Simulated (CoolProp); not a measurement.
The fluid at 296 K and 4.46 MPa flows at 0.76 m/s in a round tube of 12.7 mm bore and 0.25 µm roughness, fully developed (64/Re and Nu = 3.66 if laminar; Colebrook and Gnielinski if turbulent). The same conditions are run with several fluids, on thermodynamics alone (safety and materials aside).

Computed with CoolProp (reference Helmholtz-energy equation of state of each fluid (p-xylene: Zhou 2012; sulfur hexafluoride: Guder 2009; R1234yf: Lemmon 2022; R125: Lemmon 2005; R245fa: Akasaka 2015)).

```
fluid                Reynolds number  Darcy friction factor  pressure drop (Pa/m)  heat-transfer coefficient (W/(m² K))  mass flow (kg/h)
-------------------  ---------------  ---------------------  --------------------  ------------------------------------  ----------------
p-xylene                       12900                 0.0289                   567                                  1090               [?]
sulfur hexafluoride              [?]                 0.0181                   [?]                                   [?]               [?]
R1234yf                        66200                 0.0197                   504                                   [?]               390
R125                           73800                 0.0193                   544                                  1660               [?]
R245fa                         30500                 0.0234                   724                                  1480               470
```

Q: Some entries are withheld; supply them.

A: 
- p-xylene, mass flow (kg/h): 299
- sulfur hexafluoride, Reynolds number: 98600
- sulfur hexafluoride, pressure drop (Pa/m): 591
- sulfur hexafluoride, heat-transfer coefficient (W/(m² K)): 1740
- sulfur hexafluoride, mass flow (kg/h): 497
- R1234yf, heat-transfer coefficient (W/(m² K)): 1580
- R125, mass flow (kg/h): 430

Transport values come from each fluid's own correlations; those of R1234yf, R245fa are estimates that may be off by 10 % or more.
